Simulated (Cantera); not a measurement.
An adiabatic, constant-volume homogeneous reactor starts with C2H4 : O2 : N2 = 1 : 4.23 : 15.9 (molar parts), equivalence ratio 0.71, at 1250 K and 0.630 bar.

Cantera simulation using GRI-Mech 3.0 (53 species, 325 reactions); the numbers are that mechanism's predictions, not measurements. GRI-Mech 3.0 was tuned for natural gas; its chemistry of ethylene as a main component is partial and can be far from experiment.

Predict: time of steepest temperature rise; temperature at 3.00 s; equilibrium temperature; x(O2) at 3.00 s; x(H2) at 3.00 s; x(H2O2) at 3.00 s.


| Item | Value |
|---|---|
| time of steepest temperature rise | 0.230 ms |
| temperature at 3.00 s | 2738 K |
| equilibrium temperature | 2738 K |
| x(O2) at 3.00 s | 0.0566 (gas-phase equilibrium 0.0566) |
| x(H2) at 3.00 s | 0.00467 (gas-phase equilibrium 0.00467) |
| x(H2O2) at 3.00 s | 2.46e-7 (gas-phase equilibrium 2.46e-7) |
